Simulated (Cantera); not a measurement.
An isothermal, constant-pressure homogeneous reactor starts with C2H4 : O2 : N2 : CH4 = 0.005 : 0.0034 : 1 : 0.0093 (molar parts), at 1550 K and 1.40 bar.

Model: GRI-Mech 3.0 (53 species, 325 reactions), integrated in Cantera. GRI-Mech 3.0 was tuned for natural gas; its chemistry of ethylene as a main component is partial and can be far from experiment. GRI-Mech 3.0 stops at C3 and has no aromatics, soot or wall deposition, so with more carbon than oxygen in the feed, carbon stays in small species such as C2H2 where larger ones or solid carbon would form.

x: mole fraction; the columns are a selection and need not sum to one.

```csv
t (s),x C2H4,x O2,x C2H,x NO,x CH2CO,x H2O2
3.00e-6,0.00491,0.00334,<1e-12,<1e-12,4.02e-10,1.25e-12
1.39e-5,0.00491,0.00334,<1e-12,<1e-12,7.71e-9,1.45e-11
6.46e-5,0.00490,0.00334,1.09e-12,<1e-12,?,8.25e-11
0.000300,0.00487,0.00334,1.23e-11,<1e-12,5.84e-7,2.55e-10
0.00139,0.00464,0.00331,3.42e-10,1.54e-11,9.60e-6,4.88e-10
0.00646,0.00258,0.00243,9.75e-9,3.93e-9,8.62e-5,9.94e-10
0.0300,?,?,?,?,?,1.21e-10
0.139,4.12e-5,1.24e-5,3.29e-9,9.96e-9,7.38e-7,3.93e-12
0.646,2.95e-5,2.53e-11,3.42e-9,3.95e-9,3.36e-7,<1e-12
3.00,2.87e-5,<1e-12,3.68e-9,1.61e-9,2.96e-7,<1e-12
```

Question: Some entries are withheld; supply them.

Answer: 
- 6.46e-5, x CH2CO: 6.36e-8
- 0.0300, x C2H4: 0.000189
- 0.0300, x O2: 0.000364
- 0.0300, x C2H: 6.30e-9
- 0.0300, x NO: 1.52e-8
- 0.0300, x CH2CO: 1.47e-5
